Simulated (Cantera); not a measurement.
An adiabatic, constant-pressure homogeneous reactor starts with 4.07 % C2H4, 21.8 % O2, 74.1 % N2, at 1823 K and 3.50 bar.

Detailed kinetics in Cantera: GRI-Mech 3.0 (53 species, 325 reactions). GRI-Mech 3.0 was tuned for natural gas; its chemistry of ethylene as a main component is partial and can be far from experiment.

One state of this run: T (K) = 2809; x C2H4 = <1e-12; x O2 = 0.0953; x NO2 = 1.19e-6; x CH2 = <1e-12; x NO = 0.00145; x C2H = <1e-12; x CH2CO = <1e-12. x: mole fraction; the columns are a selection and need not sum to one.

### Question
Which value of t (s) does it belong to?
A. 0.500
B. 4.47e-5
C. 0.00794
D. 1.59e-5

### Answer
B, 4.47e-5
